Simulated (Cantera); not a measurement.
**Gas-phase reforming**

An isothermal, constant-pressure homogeneous reactor starts with 41.7 % CH4, 58.3 % H2O, at 2125 K and 48000 Pa.

Model: GRI-Mech 3.0 (53 species, 325 reactions), integrated in Cantera.

```csv
t (s),x CH4,x H2O,x C2H2,x CH2O,x H2O2
0.000300,0.0310,0.387,0.117,4.17e-5,4.88e-10
0.000754,0.0155,0.338,0.105,2.02e-5,4.13e-10
0.00189,0.0117,0.269,0.0782,1.07e-5,2.42e-10
0.00475,0.00833,0.193,0.0457,4.65e-6,1.11e-10
0.0119,0.00466,0.130,0.0185,1.57e-6,4.72e-11
0.0300,0.00162,0.0944,0.00347,3.98e-7,2.44e-11
0.0754,7.60e-5,0.0853,4.49e-5,4.49e-8,2.03e-11
0.189,4.04e-9,0.0852,1.10e-10,2.93e-8,2.06e-11
0.475,3.65e-9,0.0852,3.73e-12,2.93e-8,2.06e-11
1.19,3.65e-9,0.0852,3.73e-12,2.93e-8,2.06e-11
3.00,3.65e-9,0.0852,3.73e-12,2.93e-8,2.06e-11
```
x: mole fraction; the columns are a selection and need not sum to one.

Equilibrium at this temperature and pressure: CH4 4.30e-9, H2O 0.0852, C2H2 4.39e-12, CH2O 2.93e-8, H2O2 2.06e-11 (gas phase only).
